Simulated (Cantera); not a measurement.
Cantera with NASA thermochemical tables; ideal gases at 1 bar, condensed phases pure. Values are per mole of reaction as written; species without (g) are pure solids or liquids, kept so even where they would boil at 1 bar. NbO: taken at fixed stoichiometry.

Nb + 3 H2(g) + N2O(g) ⇌ 2 NH3(g) + NbO

```csv
T (K),ΔH° (kJ),ΔS° (J/K),ΔG° (kJ),log10 K,condensed phases
300,-593.2,-217.2,-528.1,91.94,"Nb(s), NbO(s)"
1900,-609.7,-249.5,-135.6,3.73,"Nb(s), NbO(s)"
2000,?,?,?,?,"Nb(s), NbO(s)"
2100,-608.1,-248.7,-85.8,2.13,"Nb(s), NbO(s)"
2200,-607.3,-248.3,-60.9,1.45,"Nb(s), NbO(s)"
2300,-521.0,-209.3,-39.6,0.90,"Nb(s), NbO(l)"
2400,-520.2,-209.0,-18.7,0.41,"Nb(s), NbO(l)"
2500,-519.5,-208.7,2.2,-0.05,"Nb(s), NbO(l)"
2600,?,?,?,?,"Nb(s), NbO(l)"
2700,?,?,?,?,"Nb(s), NbO(l)"
2800,?,?,?,?,"Nb(l), NbO(l)"
2900,-543.3,-217.3,86.9,-1.57,"Nb(l), NbO(l)"
```

Question: What belongs in the gaps?

Answer: 
- 2000, ΔH° (kJ): -608.9
- 2000, ΔS° (J/K): -249.1
- 2000, ΔG° (kJ): -110.7
- 2000, log10 K: 2.89
- 2600, ΔH° (kJ): -518.9
- 2600, ΔS° (J/K): -208.4
- 2600, ΔG° (kJ): 23.1
- 2600, log10 K: -0.46
- 2700, ΔH° (kJ): -518.4
- 2700, ΔS° (J/K): -208.3
- 2700, ΔG° (kJ): 43.9
- 2700, log10 K: -0.85
- 2800, ΔH° (kJ): -544.5
- 2800, ΔS° (J/K): -217.8
- 2800, ΔG° (kJ): 65.2
- 2800, log10 K: -1.22
